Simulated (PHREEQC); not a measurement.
0.087 g of hydrous ferric oxide (600 m²/g; 0.2 weak and 0.005 strong sites per Fe, Dzombak-Morel constants, diffuse double layer) in 1 kg of water with 0.3 mol/kgw of an inert sodium salt and 1.2e-05 mol/kgw NaH2PO4 and 1e-05 mol/kgw CuCl2, at 25 °C; the pH is set by adding NaOH or the inert anion's acid. Oxygen alone is held at its pressure in air (log pO2 = -0.68). The system is closed to CO2. Precipitation was switched off in this run.

Equilibrium calculation in PHREEQC: ion-association model, wateq4f.dat.

```
pH     P sorbed (%)  Cu sorbed (%)  surface charge σ (C/m²)  surface potential ψ (mV)
-----  ------------  -------------  -----------------------  ------------------------
4              99.9            0.6                    0.318                       118
4.67           99.9            9.7                    0.275                       111
5.33           99.9           48.5                    0.210                        98
6              99.9           90.1                    0.141                        78
6.67           99.8              ?                    0.082                        55
7.33           98.9           99.8                    0.038                        29
8.67           58.0           99.6                   -0.032                       -24
9.33           16.1              ?                   -0.069                       -48
10                ?           98.4                   -0.121                       -72
10.67           0.3           95.6                   -0.190                       -93
11.33           0.0           83.6                   -0.263                      -108
12              0.0           45.0                   -0.325                      -118
```

Q: What belongs in the gaps?

A: 
- 6.67, Cu sorbed (%): 99.1
- 9.33, Cu sorbed (%): 99.3
- 10, P sorbed (%): 2.3

Along this series the solution becomes supersaturated in solids that the run did not let form, among them Tenorite. H3PO4, which wateq4f.dat lacks, is added to it with the constant of phreeqc.dat. The database has no phosphate complexes of Cu. The database's constant for dissolved Cu(OH)2 is higher than later reviews accept.
